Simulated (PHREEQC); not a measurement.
PHREEQC input (ion-association model, phreeqc.dat):

```
SOLUTION 1
  temp 20
  units mmol/kgw
  pH 7 charge
  S(6) 15
  Na 15
  N(-3) 2.3
  Cl 3.5
  K 3.5
END
```

Output (species under 1e-10 mol/kgw left out):

```
Initial solution 1.

-----------------------------Solution composition------------------------------

	Elements           Molality       Moles

	Cl                3.500e-03   3.500e-03
	K                 3.500e-03   3.500e-03
	N(-3)             2.300e-03   2.300e-03
	Na                1.500e-02   1.500e-02
	S(6)              1.500e-02   1.500e-02

----------------------------Description of solution----------------------------

                                       pH  =   2.125      Charge balance
                                       pe  =   4.000
    Specific Conductance (µS/cm,  20°C)  = 4801
                        Density (g/cm³)  =   0.99987
                               Volume (L)  =   1.00224
                        Activity of water  =   0.999
                 Ionic strength (mol/kgw)  =   3.921e-02
                       Mass of water (kg)  =   1.000e+00
                 Total alkalinity (eq/kg)  =  -1.270e-02
                       Temperature (°C)  =  20.00
                  Electrical balance (eq)  =   1.839e-16
 Percent error, 100*(Cat-|An|)/(Cat+|An|)  =   0.00
                               Iterations  =  10
                                  Total H  = 1.110343e+02
                                  Total O  = 5.556622e+01

----------------------------Distribution of species----------------------------

                                               Log       Log       Log    mole V
   Species          Molality    Activity  Molality  Activity     Gamma  cm³/mol

   H+              8.672e-03   7.497e-03    -2.062    -2.125    -0.063      0.00
   H2O             5.551e+01   9.992e-01     1.744    -0.000     0.000     18.05
Cl            3.500e-03
   Cl-             3.500e-03   2.909e-03    -2.456    -2.536    -0.080     18.06
K             3.500e-03
   K+              3.390e-03   2.813e-03    -2.470    -2.551    -0.081      8.97
   KSO4-           1.103e-04   9.301e-05    -3.957    -4.031    -0.074     34.11
N(-3)         2.300e-03
   NH4+            2.160e-03   1.771e-03    -2.666    -2.752    -0.086     17.92
   NH4SO4-         1.403e-04   1.173e-04    -3.853    -3.931    -0.078     36.27
Na            1.500e-02
   Na+             1.464e-02   1.229e-02    -1.835    -1.911    -0.076     -1.52
   NaSO4-          3.638e-04   3.067e-04    -3.439    -3.513    -0.074     15.32
S(6)          1.500e-02
   SO4-2           1.036e-02   5.143e-03    -1.985    -2.289    -0.304     14.40
   HSO4-           4.028e-03   3.369e-03    -2.395    -2.473    -0.078     40.05
   NaSO4-          3.638e-04   3.067e-04    -3.439    -3.513    -0.074     15.32
   NH4SO4-         1.403e-04   1.173e-04    -3.853    -3.931    -0.078     36.27
   KSO4-           1.103e-04   9.301e-05    -3.957    -4.031    -0.074     34.11

------------------------------Saturation indices-------------------------------

  Phase               SI** log IAP   log K(293 K,   1 atm)

  H2(g)           -12.29    -15.38   -3.09  H2
  H2O(g)           -1.63     -0.00    1.63  H2O
  Halite           -6.01     -4.45    1.57  NaCl
  NH3(g)          -11.93    -10.03    1.90  NH3
  O2(g)           -60.41    -63.27   -2.85  O2
  Sylvite          -5.96     -5.09    0.87  KCl

**For a gas, SI = log10(fugacity). Fugacity = pressure * phi / 1 atm.
  For ideal gases, phi = 1.
```

Precipitation was switched off in this run. Rows of some solids may be left out of the saturation table. The pe isn't typed and stays at its default of 4, so the indices of metals, sulfur and redox gases mean little.
